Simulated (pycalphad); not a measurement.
## Phase fields of Al-Mg as a text map

Computed with pycalphad from the COST 507 light-alloy database (1999), at 1 atm. No gas phase is included, though pure Mg would boil below 1600 K. These are 1990s assessments: newer ones move some temperatures and phases. Diffusion is slow at the low end, where real alloys seldom reach equilibrium.

Columns run from 0.2 at.% Mg, then 2 to 98 at.% in steps of 2, to 99.8 at.%; rows are temperatures in K.

```
  954 aaaaaaaaaaaaaaaaaaaaaaaaaaaaaaaaaaaaaaaaaaaaaaaaaaa
  933 aaaaaaaaaaaaaaaaaaaaaaaaaaaaaaaaaaaaaaaaaaaaaaaaaaa
  913 bccaaaaaaaaaaaaaaaaaaaaaaaaaaaaaaaaaaaaaaaaaaaaaaad
  892 bbcccaaaaaaaaaaaaaaaaaaaaaaaaaaaaaaaaaaaaaaaaaaaeed
  871 bbbccccaaaaaaaaaaaaaaaaaaaaaaaaaaaaaaaaaaaaaaaeeedd
  850 bbbccccccaaaaaaaaaaaaaaaaaaaaaaaaaaaaaaaaaaaeeeeedd
  829 bbbbcccccccaaaaaaaaaaaaaaaaaaaaaaaaaaaaaaaaeeeeeddd
  808 bbbbbccccccccaaaaaaaaaaaaaaaaaaaaaaaaaaaaeeeeeeeddd
  788 bbbbbbccccccccaaaaaaaaaaaaaaaaaaaaaaaaaaeeeeeeedddd
  767 bbbbbbbcccccccccaaaaaaaaaaaaaaaaaaaaaaeeeeeeeeedddd
  746 bbbbbbbbcccccccccaaaaaaaaaaaaaaaaaaaaeeeeeeeeeddddd
  725 bbbbbbbbbccccccccccaaafffggggfffaaaaeeeeeeeeedddddd
  704 bbbbbbbbhhhhhhhhhhhhiiiiiggggggjjjjjjjjjjjjjjdddddd
  683 bbbbbbbhhhhhhhhhhhhh??iiigggggjjjjjjjjjjjjjjjdddddd
  663 bbbbbbbhhhhhhhhhhhhhkklll?ggggjjjjjjjjjjjjjjjjddddd
  642 bbbbbbhhhhhhhhhhhhhhkkllllggggjjjjjjjjjjjjjjjjddddd
  621 bbbbbhhhhhhhhhhhhhhhkkllllggggjjjjjjjjjjjjjjjjjdddd
  600 bbbbbhhhhhhhhhhhhhhhkkllllggggjjjjjjjjjjjjjjjjjdddd
  579 bbbbhhhhhhhhhhhhhhhhkklllllgggjjjjjjjjjjjjjjjjjdddd
  558 bbbbhhhhhhhhhhhhhhhhkklllllgggjjjjjjjjjjjjjjjjjjddd
  538 bbbbhhhhhhhhhhhhhhhhkklllllgggjjjjjjjjjjjjjjjjjjddd
  517 bbbhhhhhhhhhhhhhhhhh??iiiiigggjjjjjjjjjjjjjjjjjjjdd
  496 bbbhhhhhhhhhhhhhhhhhiiiiiiiiggjjjjjjjjjjjjjjjjjjjdd
  475 bbhhhhhhhhhhhhhhhhhhiiiiiiiiggjjjjjjjjjjjjjjjjjjjdd
  454 bbhhhhhhhhhhhhhhhhhhiiiiiiiiggjjjjjjjjjjjjjjjjjjjdd
  433 bbhhhhhhhhhhhhhhhhhhiiiiiiiiggjjjjjjjjjjjjjjjjjjjjd
  413 bbhhhhhhhhhhhhhhhhhhiiiiiiiiggjjjjjjjjjjjjjjjjjjjjd
  392 bhhhhhhhhhhhhhhhhhhhiiiiiiiiigjjjjjjjjjjjjjjjjjjjjd
  371 bhhhhhhhhhhhhhhhhhhhiiiiiiiiigjjjjjjjjjjjjjjjjjjjjd
  350 bhhhhhhhhhhhhhhhhhhhiiiiiiiiigjjjjjjjjjjjjjjjjjjjjd
```

Key: a = LIQUID; b = FCC_A1; c = FCC_A1 + LIQUID; d = HCP_A3; e = HCP_A3 + LIQUID; f = ALMG_GAMMA + LIQUID; g = ALMG_GAMMA; h = ALMG_BETA + FCC_A1; i = ALMG_BETA + ALMG_GAMMA; j = ALMG_GAMMA + HCP_A3; k = ALMG_BETA + ALMG_EPS; l = ALMG_EPS + ALMG_GAMMA.

Database names, with the compositions (at.%) that they take in these runs: ALMG_GAMMA: Mg 49-60 Al 40-51; ALMG_BETA: Al 61 Mg 39; ALMG_EPS: Al 57 Mg 43. FCC_A1 is fcc; HCP_A3 is hcp.
